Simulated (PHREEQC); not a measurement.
PHREEQC input (ion-association model, wateq4f.dat):

```
SOLUTION 1
  temp 15
  units mol/kgw
  pH 7 charge
  S(-2) 0.11
  Na 0.201
  C(4) 0.091
  Cl 0.0088
  Fe(2) 0.0044
END
```

Output (species under 1e-08 mol/kgw left out):

```
Initial solution 1.

-----------------------------Solution composition------------------------------

	Elements           Molality       Moles

	C(4)              9.100e-02   9.100e-02
	Cl                8.800e-03   8.800e-03
	Fe(2)             4.400e-03   4.400e-03
	Na                2.010e-01   2.010e-01
	S(-2)             1.100e-01   1.100e-01

----------------------------Description of solution----------------------------

                                       pH  =   8.442      Charge balance
                                       pe  =   4.000
                        Activity of water  =   0.993
                 Ionic strength (mol/kgw)  =   1.968e-01
                       Mass of water (kg)  =   1.000e+00
                 Total alkalinity (eq/kg)  =   2.010e-01
                       Total CO2 (mol/kg)  =   9.100e-02
                       Temperature (°C)  =  15.00
                  Electrical balance (eq)  =   1.420e-14
 Percent error, 100*(Cat-|An|)/(Cat+|An|)  =   0.00
                               Iterations  =   9
                                  Total H  = 1.112123e+02
                                  Total O  = 5.577866e+01

----------------------------Distribution of species----------------------------

                                               Log       Log       Log    mole V
   Species          Molality    Activity  Molality  Activity     Gamma  cm³/mol

   OH-             1.741e-06   1.239e-06    -5.759    -5.907    -0.148     (0)
   H2O             5.551e+01   9.933e-01     1.744    -0.003     0.000     18.03
C(4)          9.100e-02
   HCO3-           8.223e-02   6.169e-02    -1.085    -1.210    -0.125     (0)
   NaHCO3          4.831e-03   5.055e-03    -2.316    -2.296     0.020     (0)
   CO3-2           2.010e-03   6.367e-04    -2.697    -3.196    -0.499     (0)
   NaCO3-          1.366e-03   1.025e-03    -2.864    -2.989    -0.125     (0)
   CO2             5.625e-04   5.886e-04    -3.250    -3.230     0.020     (0)
Cl            8.800e-03
   Cl-             8.800e-03   6.307e-03    -2.056    -2.200    -0.145     (0)
Fe(2)         4.400e-03
   Fe(HS)3-        4.007e-03   3.008e-03    -2.397    -2.522    -0.125     (0)
   Fe(HS)2         3.930e-04   4.112e-04    -3.406    -3.386     0.020     (0)
Na            2.010e-01
   Na+             1.948e-01   1.457e-01    -0.710    -0.837    -0.126     (0)
   NaHCO3          4.831e-03   5.055e-03    -2.316    -2.296     0.020     (0)
   NaCO3-          1.366e-03   1.025e-03    -2.864    -2.989    -0.125     (0)
S(-2)         1.100e-01
   HS-             9.437e-02   6.717e-02    -1.025    -1.173    -0.148     (0)
   Fe(HS)3-        4.007e-03   3.008e-03    -2.397    -2.522    -0.125     (0)
   H2S             2.819e-03   2.950e-03    -2.550    -2.530     0.020     (0)
   Fe(HS)2         3.930e-04   4.112e-04    -3.406    -3.386     0.020     (0)
   S-2             3.627e-06   1.105e-06    -5.440    -5.956    -0.516     (0)

------------------------------Saturation indices-------------------------------

  Phase               SI** log IAP   log K(288 K,   1 atm)

  CO2(g)           -1.89     -3.23   -1.34  CO2
  FeS(ppt)          1.19     -2.72   -3.92  FeS
  H2(g)           -24.88    -27.99   -3.11  H2
  H2O(g)           -1.78     -0.00    1.78  H2O
  H2S(g)           -1.65     -2.53   -0.88  H2S
  Halite           -4.60     -3.04    1.56  NaCl
  Mackinawite       1.93     -2.72   -4.65  FeS
  Nahcolite        -1.40     -2.05   -0.64  NaHCO3
  Natron           -3.19     -4.90   -1.71  Na2CO3:10H2O
  O2(g)           -36.93    -39.75   -2.81  O2
  Pyrite           31.31     12.55  -18.77  FeS2
  Siderite         -2.36    -13.19  -10.83  FeCO3
  Siderite(d)(3)   -2.74    -13.19  -10.45  FeCO3
  Sulfur           17.27      2.04  -15.23  S
  Thermonatrite    -5.07     -4.87    0.20  Na2CO3:H2O
  Trona            -6.58     -6.92   -0.34  NaHCO3:Na2CO3:2H2O

**For a gas, SI = log10(fugacity). Fugacity = pressure * phi / 1 atm.
  For ideal gases, phi = 1.
```

Precipitation was switched off in this run. Species that the database lacks are ignored. The polysulfide entries of wateq4f.dat were taken out for this run. Rows of some solids may be left out of the saturation table. The pe isn't typed and stays at its default of 4, so the indices of metals, sulfur and redox gases mean little. Solids whose constants lack an enthalpy keep their 25 °C log K in the table.
